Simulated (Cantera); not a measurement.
Charge: 1 mol SiC, 0.44 mol CO2, 360 mol N2, held at 1675 °C and 0.180 Pa.

Equilibrium computed with Cantera from the NASA thermochemical tables; the gas is ideal and each condensed phase is pure. Candidate condensed phases: C, Si, SiC, SiO2, Si2N2O, Si3N4; 34 gas species. Equilibrium is a limit: real reactors are often held back by kinetics, nucleation or transport.

Base state: N2 0.995, Si 0.00267, CO 0.00243, CN 0.000209, SiC2 8.64e-5 (mole fractions); condensed: C(graphite).

Task: What changes in the equilibrium state with this change: temperature from 1675 °C to 1000 °C?

Result: 
```tsv
species	before	after
N2	0.995	0.998
CO	0.00243	0.00183
SiO	9.19e-8	0.000609
Si	0.00267	5.88e-7
CN	0.000209	<1e-9
SiC2	8.64e-5	<1e-9
C(graphite), mol	0.414	0
SiC(s), mol	0	0.780
```

Task: What changes in the equilibrium state with this change: pressure from 0.180 Pa to 1.33 mbar?

Result: 
```
species             before    after
----------------  --------  -------
N2                   0.995    0.996
CO                 0.00243  0.00240
Si                 0.00267  0.00112
CN                0.000209  5.40e-6
SiO                9.19e-8  4.01e-5
Si2C               2.69e-7  2.45e-5
SiN                1.06e-6  1.21e-5
SiC2               8.64e-5  1.78e-5
C(graphite), mol     0.414        0
SiC(s), mol              0    0.550
```
The tables' values for SiN are old estimates; treat these amounts as uncertain.
